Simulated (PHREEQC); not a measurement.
Part of a PHREEQC output (ion-association model, wateq4f.dat) (species under 1e-09 mol/kgw left out):

```
Initial solution 1.

-----------------------------Solution composition------------------------------

	Elements           Molality       Moles

	Cl                1.570e-02   1.570e-02
	Na                1.220e-02   1.220e-02
	Ni                5.100e-05   5.100e-05
	S(6)              6.100e-03   6.100e-03
	Zn                7.800e-03   7.800e-03

----------------------------Description of solution----------------------------

                                       pH  =   5.472      Charge balance
                                       pe  =   4.000
                        Activity of water  =   0.999
                 Ionic strength (mol/kgw)  =   3.403e-02
                       Mass of water (kg)  =   1.000e+00
                 Total alkalinity (eq/kg)  =   5.986e-17
                       Temperature (°C)  =  45.00
                  Electrical balance (eq)  =   1.485e-15
 Percent error, 100*(Cat-|An|)/(Cat+|An|)  =   0.00
                               Iterations  =   6
                                  Total H  = 1.110124e+02
                                  Total O  = 5.553062e+01

----------------------------Distribution of species----------------------------

                                               Log       Log       Log    mole V
   Species          Molality    Activity  Molality  Activity     Gamma  cm³/mol

   H+              3.902e-06   3.375e-06    -5.409    -5.472    -0.063      0.00
   OH-             1.400e-08   1.163e-08    -7.854    -7.934    -0.080     (0)
   H2O             5.551e+01   9.993e-01     1.744    -0.000     0.000     18.19
Cl            1.570e-02
   Cl-             1.541e-02   1.282e-02    -1.812    -1.892    -0.080     (0)
   ZnCl+           2.828e-04   2.361e-04    -3.548    -3.627    -0.078     (0)
   ZnCl2           3.391e-06   3.418e-06    -5.470    -5.466     0.003     (0)
   NiCl+           7.699e-07   6.448e-07    -6.114    -6.191    -0.077     (0)
   ZnOHCl          3.734e-07   3.763e-07    -6.428    -6.424     0.003     (0)
   ZnCl3-          6.591e-08   5.502e-08    -7.181    -7.259    -0.078     (0)
   NiCl2           2.978e-08   3.002e-08    -7.526    -7.523     0.003     (0)
Na            1.220e-02
   Na+             1.206e-02   1.013e-02    -1.919    -1.995    -0.076     (0)
   NaSO4-          1.412e-04   1.193e-04    -3.850    -3.923    -0.073     (0)
Ni            5.100e-05
   Ni+2            4.070e-05   2.002e-05    -4.390    -4.699    -0.308     (0)
   NiSO4           9.499e-06   9.573e-06    -5.022    -5.019     0.003     (0)
   NiCl+           7.699e-07   6.448e-07    -6.114    -6.191    -0.077     (0)
   NiCl2           2.978e-08   3.002e-08    -7.526    -7.523     0.003     (0)
   NiOH+           3.649e-09   3.056e-09    -8.438    -8.515    -0.077     (0)
   Ni(SO4)2-2      1.856e-09   9.132e-10    -8.731    -9.039    -0.308     (0)
S(6)          6.100e-03
   SO4-2           4.168e-03   2.087e-03    -2.380    -2.680    -0.300     (0)
   ZnSO4           1.679e-03   1.692e-03    -2.775    -2.772     0.003     (0)
   NaSO4-          1.412e-04   1.193e-04    -3.850    -3.923    -0.073     (0)
   Zn(SO4)2-2      5.052e-05   2.485e-05    -4.297    -4.605    -0.308     (0)
   NiSO4           9.499e-06   9.573e-06    -5.022    -5.019     0.003     (0)
   HSO4-           1.305e-06   1.094e-06    -5.884    -5.961    -0.077     (0)
   Ni(SO4)2-2      1.856e-09   9.132e-10    -8.731    -9.039    -0.308     (0)
Zn            7.800e-03
   Zn+2            5.779e-03   2.994e-03    -2.238    -2.524    -0.286     (0)
   ZnSO4           1.679e-03   1.692e-03    -2.775    -2.772     0.003     (0)
   ZnCl+           2.828e-04   2.361e-04    -3.548    -3.627    -0.078     (0)
   Zn(SO4)2-2      5.052e-05   2.485e-05    -4.297    -4.605    -0.308     (0)
   ZnOH+           4.810e-06   4.028e-06    -5.318    -5.395    -0.077     (0)
   ZnCl2           3.391e-06   3.418e-06    -5.470    -5.466     0.003     (0)
   ZnOHCl          3.734e-07   3.763e-07    -6.428    -6.424     0.003     (0)
   ZnCl3-          6.591e-08   5.502e-08    -7.181    -7.259    -0.078     (0)
   Zn(OH)2         3.278e-09   3.304e-09    -8.484    -8.481     0.003     (0)

------------------------------Saturation indices-------------------------------

  Phase               SI** log IAP   log K(318 K,   1 atm)

  Bianchite        -3.43     -5.21   -1.77  ZnSO4:6H2O
  Bunsenite        -5.10      6.24   11.35  NiO
  Goslarite        -3.40     -5.21   -1.81  ZnSO4:7H2O
  H2(g)           -18.94    -22.17   -3.23  H2
  H2O(g)           -1.03     -0.00    1.03  H2O
  Halite           -5.51     -3.89    1.62  NaCl
  Mirabilite       -6.43     -6.67   -0.24  Na2SO4:10H2O
  Morenosite       -5.16     -7.38   -2.22  NiSO4:7H2O
  Ni(OH)2          -5.96      6.24   12.20  Ni(OH)2
  Ni4(OH)6SO4     -20.65     11.35   32.00  Ni4(OH)6SO4
  O2(g)           -38.97    -41.98   -3.01  O2
  Retgersite       -5.39     -7.38   -1.99  NiSO4:6H2O
  Thenardite       -6.46     -6.67   -0.21  Na2SO4
  Zincite(c)       -1.71      8.42   10.13  ZnO
  Zincosite        -7.33     -5.20    2.13  ZnSO4
  Zn(OH)2-a        -4.03      8.42   12.45  Zn(OH)2
  Zn(OH)2-b        -3.33      8.42   11.75  Zn(OH)2
  Zn(OH)2-c        -3.78      8.42   12.20  Zn(OH)2
  Zn(OH)2-e        -3.08      8.42   11.50  Zn(OH)2
  Zn(OH)2-g        -3.29      8.42   11.71  Zn(OH)2
  Zn2(OH)2SO4      -4.29      3.21    7.50  Zn2(OH)2SO4
  Zn2(OH)3Cl       -5.73      9.47   15.20  Zn2(OH)3Cl
  Zn3O(SO4)2      -18.15     -1.99   16.16  ZnO:2ZnSO4
  Zn4(OH)6SO4      -8.35     20.05   28.40  Zn4(OH)6SO4
  Zn5(OH)8Cl2     -11.13     27.37   38.50  Zn5(OH)8Cl2
  ZnCl2           -12.53     -6.31    6.22  ZnCl2
  ZnMetal         -34.59    -10.52   24.06  Zn
  ZnO(a)           -2.89      8.42   11.31  ZnO
  ZnSO4:H2O        -4.14     -5.20   -1.06  ZnSO4:H2O

**For a gas, SI = log10(fugacity). Fugacity = pressure * phi / 1 atm.
  For ideal gases, phi = 1.
```

Task: What share of the Ni does its main species hold, and what mean charge does dissolved Ni carry?

Result: Ni+2 holds 80 % of the Ni; over all its species the charge per Ni is 1.61.

Precipitation was switched off in this run. Species that the database lacks are ignored. At this temperature some constants are extrapolated from 25 °C, and those without enthalpy data are left unchanged. Rows of some solids may be left out of the saturation table. The pe isn't typed and stays at its default of 4, so the indices of metals, sulfur and redox gases mean little. Solids whose constants lack an enthalpy keep their 25 °C log K in the table.
